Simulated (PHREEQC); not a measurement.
PHREEQC input (ion-association model, wateq4f.dat):

```
SOLUTION 1
  temp 35
  units mol/kgw
  pH 7 charge
  Cl 0.0162
  Fe(3) 0.0054
  Se(6) 4.2e-05
  Na 0.007984
  C(4) 0.0067
  S(6) 0.0006
END
```

Output (species under 1e-12 mol/kgw left out):

```
Initial solution 1.

-----------------------------Solution composition------------------------------

	Elements           Molality       Moles

	C(4)              6.700e-03   6.700e-03
	Cl                1.620e-02   1.620e-02
	Fe(3)             5.400e-03   5.400e-03
	Na                7.984e-03   7.984e-03
	S(6)              6.000e-04   6.000e-04
	Se(6)             4.200e-05   4.200e-05

----------------------------Description of solution----------------------------

                                       pH  =   3.443      Charge balance
                                       pe  =   4.000
                        Activity of water  =   0.999
                 Ionic strength (mol/kgw)  =   2.353e-02
                       Mass of water (kg)  =   1.000e+00
                 Total alkalinity (eq/kg)  =  -4.100e-03
                       Total CO2 (mol/kg)  =   6.700e-03
                       Temperature (°C)  =  35.00
                  Electrical balance (eq)  =  -8.079e-12
 Percent error, 100*(Cat-|An|)/(Cat+|An|)  =  -0.00
                               Iterations  =   9
                                  Total H  = 1.110200e+02
                                  Total O  = 5.552931e+01

----------------------------Distribution of species----------------------------

                                               Log       Log       Log    mole V
   Species          Molality    Activity  Molality  Activity     Gamma  cm³/mol

   H+              4.085e-04   3.602e-04    -3.389    -3.443    -0.055      0.00
   OH-             6.658e-11   5.698e-11   -10.177   -10.244    -0.068     (0)
   H2O             5.551e+01   9.994e-01     1.744    -0.000     0.000     18.12
C(4)          6.700e-03
   CO2             6.689e-03   6.726e-03    -2.175    -2.172     0.002     (0)
   HCO3-           1.055e-05   9.136e-06    -4.977    -5.039    -0.063     (0)
   NaHCO3          3.513e-08   3.532e-08    -7.454    -7.452     0.002     (0)
   CO3-2           2.524e-12   1.419e-12   -11.598   -11.848    -0.250     (0)
Cl            1.620e-02
   Cl-             1.616e-02   1.384e-02    -1.792    -1.859    -0.067     (0)
   FeCl+2          3.904e-05   2.174e-05    -4.408    -4.663    -0.254     (0)
   FeCl2+          1.150e-06   9.891e-07    -5.939    -6.005    -0.065     (0)
   FeCl3           1.361e-09   1.369e-09    -8.866    -8.864     0.002     (0)
Fe(3)         5.400e-03
   FeOH+2          2.177e-03   1.212e-03    -2.662    -2.916    -0.254     (0)
   Fe(OH)2+        1.857e-03   1.608e-03    -2.731    -2.794    -0.063     (0)
   Fe2(OH)2+4      2.949e-04   2.652e-05    -3.530    -4.576    -1.046     (0)
   Fe3(OH)4+5      1.572e-04   3.647e-06    -3.803    -5.438    -1.635     (0)
   FeSO4+          1.443e-04   1.247e-04    -3.841    -3.904    -0.064     (0)
   Fe+3            1.190e-04   3.828e-05    -3.925    -4.417    -0.492     (0)
   FeCl+2          3.904e-05   2.174e-05    -4.408    -4.663    -0.254     (0)
   FeCl2+          1.150e-06   9.891e-07    -5.939    -6.005    -0.065     (0)
   Fe(OH)3         8.713e-07   8.760e-07    -6.060    -6.057     0.002     (0)
   Fe(SO4)2-       7.897e-07   6.793e-07    -6.103    -6.168    -0.065     (0)
   FeHSO4+2        2.224e-07   1.218e-07    -6.653    -6.914    -0.262     (0)
   FeCl3           1.361e-09   1.369e-09    -8.866    -8.864     0.002     (0)
   Fe(OH)4-        3.777e-12   3.270e-12   -11.423   -11.485    -0.063     (0)
Na            7.984e-03
   Na+             7.974e-03   6.874e-03    -2.098    -2.163    -0.064     (0)
   NaSO4-          1.014e-05   8.784e-06    -4.994    -5.056    -0.063     (0)
   NaHCO3          3.513e-08   3.532e-08    -7.454    -7.452     0.002     (0)
S(6)          6.000e-04
   SO4-2           4.315e-04   2.398e-04    -3.365    -3.620    -0.255     (0)
   FeSO4+          1.443e-04   1.247e-04    -3.841    -3.904    -0.064     (0)
   HSO4-           1.223e-05   1.053e-05    -4.913    -4.977    -0.065     (0)
   NaSO4-          1.014e-05   8.784e-06    -4.994    -5.056    -0.063     (0)
   Fe(SO4)2-       7.897e-07   6.793e-07    -6.103    -6.168    -0.065     (0)
   FeHSO4+2        2.224e-07   1.218e-07    -6.653    -6.914    -0.262     (0)
Se(6)         4.200e-05
   SeO4-2          4.143e-05   2.269e-05    -4.383    -4.644    -0.262     (0)
   HSeO4-          5.682e-07   4.888e-07    -6.245    -6.311    -0.065     (0)

------------------------------Saturation indices-------------------------------

  Phase               SI** log IAP   log K(308 K,   1 atm)

  CO2(g)           -0.60     -2.17   -1.58  CO2
  Fe(OH)2.7Cl.3     7.36      4.32   -3.04  Fe(OH)2.7Cl0.3
  Fe(OH)3(a)        1.02      5.91    4.89  Fe(OH)3
  Goethite          7.26      5.91   -1.34  FeOOH
  H2(g)           -14.89    -18.08   -3.19  H2
  H2O(g)           -1.26     -0.00    1.26  H2O
  Halite           -5.63     -4.02    1.60  NaCl
  Hematite         16.57     11.83   -4.74  Fe2O3
  Jarosite-Na       4.15     -1.99   -6.14  NaFe3(SO4)2(OH)6
  JarositeH         3.43     -3.28   -6.70  (H3O)Fe3(SO4)2(OH)6
  Maghemite         5.44     11.83    6.39  Fe2O3
  Mirabilite       -7.29     -7.95   -0.66  Na2SO4:10H2O
  Nahcolite        -6.74     -7.20   -0.46  NaHCO3
  Natron          -15.24    -16.18   -0.94  Na2CO3:10H2O
  O2(g)           -50.14    -53.10   -2.96  O2
  Thenardite       -7.75     -7.95   -0.19  Na2SO4
  Thermonatrite   -16.23    -16.17    0.06  Na2CO3:H2O
  Trona           -22.15    -23.38   -1.22  NaHCO3:Na2CO3:2H2O

**For a gas, SI = log10(fugacity). Fugacity = pressure * phi / 1 atm.
  For ideal gases, phi = 1.
```

No solid was allowed to form. Saturation is exceeded, for instance for Jarosite-Na, Hematite (slow to form); the values hold only as long as no solid forms. Rows of some solids may be left out of the saturation table. The pe isn't typed and stays at its default of 4, so the indices of metals, sulfur and redox gases mean little. Solids whose constants lack an enthalpy keep their 25 °C log K in the table.
